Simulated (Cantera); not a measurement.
## Reactions in the system Cl-H-O-Ti

Standard-state values (1 bar) from the NASA 1993 polynomials, evaluated with Cantera. Values are per mole of reaction as written; species without (g) are pure solids or liquids, kept so even where they would boil at 1 bar. TiO: taken at fixed stoichiometry.

8 TiO(g) + 3 O₂(g) ⇌ 2 Ti₄O₇

| T (K) | ΔH° (kJ) | ΔS° (J/K) | ΔG° (kJ) | log10 K | condensed phases |
|---|---|---|---|---|---|
| 300 | -7244.2 | -2085.2 | -6618.6 | 1152.38 | Ti₄O₇(s) |
| 1200 | -7100.2 | -1880.1 | -4844.1 | 210.85 | Ti₄O₇(s) |
| 1400 | -7061.2 | -1850.1 | -4471.1 | 166.82 | Ti₄O₇(s) |
| 1600 | -7021.1 | -1823.3 | -4103.8 | 133.97 | Ti₄O₇(s) |
| 1800 | -6980.0 | -1799.1 | -3741.6 | 108.58 | Ti₄O₇(s) |
| 2000 | -6481.0 | -1542.6 | -3395.7 | 88.69 | Ti₄O₇(l) |
| 2200 | -6418.7 | -1512.9 | -3090.2 | 73.37 | Ti₄O₇(l) |
| 2400 | -6357.0 | -1486.1 | -2790.4 | 60.73 | Ti₄O₇(l) |

TiCl₄(g) + 2 H₂O(g) ⇌ TiO + O(g) + 4 HCl(g)

```json
[
 {"T (K)": "300", "ΔH° (kJ)": "584.1", "ΔS° (J/K)": "211.0", "ΔG° (kJ)": "520.8", "log10 K": "-90.68", "condensed phases": "TiO(s)"},
 {"T (K)": "1200", "ΔH° (kJ)": "597.9", "ΔS° (J/K)": "231.6", "ΔG° (kJ)": "320.0", "log10 K": "-13.93", "condensed phases": "TiO(s)"},
 {"T (K)": "1400", "ΔH° (kJ)": "606.2", "ΔS° (J/K)": "238.1", "ΔG° (kJ)": "273.0", "log10 K": "-10.18", "condensed phases": "TiO(s)"},
 {"T (K)": "1600", "ΔH° (kJ)": "610.9", "ΔS° (J/K)": "241.1", "ΔG° (kJ)": "225.0", "log10 K": "-7.35", "condensed phases": "TiO(s)"},
 {"T (K)": "1800", "ΔH° (kJ)": "615.9", "ΔS° (J/K)": "244.1", "ΔG° (kJ)": "176.5", "log10 K": "-5.12", "condensed phases": "TiO(s)"},
 {"T (K)": "2000", "ΔH° (kJ)": "621.5", "ΔS° (J/K)": "247.1", "ΔG° (kJ)": "127.4", "log10 K": "-3.33", "condensed phases": "TiO(s)"},
 {"T (K)": "2200", "ΔH° (kJ)": "667.3", "ΔS° (J/K)": "269.6", "ΔG° (kJ)": "74.1", "log10 K": "-1.76", "condensed phases": "TiO(l)"},
 {"T (K)": "2400", "ΔH° (kJ)": "670.9", "ΔS° (J/K)": "271.2", "ΔG° (kJ)": "20.0", "log10 K": "-0.44", "condensed phases": "TiO(l)"}
]
```

5 O(g) + 3 Ti ⇌ Ti₃O₅

```
T (K)  ΔH° (kJ)  ΔS° (J/K)  ΔG° (kJ)  log10 K  condensed phases
-----  --------  ---------  --------  -------  ----------------
300     -3705.1     -768.3   -3474.6   604.98   Ti(α), Ti₃O₅(s)
1200    -3703.6     -752.6   -2800.4   121.90   Ti(β), Ti₃O₅(s)
1400    -3697.6     -748.0   -2650.4    98.89   Ti(β), Ti₃O₅(s)
1600    -3691.3     -743.8   -2501.2    81.66   Ti(β), Ti₃O₅(s)
1800    -3685.0     -740.1   -2352.8    68.28   Ti(β), Ti₃O₅(s)
2000    -3723.5     -759.8   -2203.9    57.56   Ti(l), Ti₃O₅(s)
2200    -3547.6     -674.1   -2064.7    49.02   Ti(l), Ti₃O₅(l)
2400    -3543.0     -672.0   -1930.1    42.01   Ti(l), Ti₃O₅(l)
```
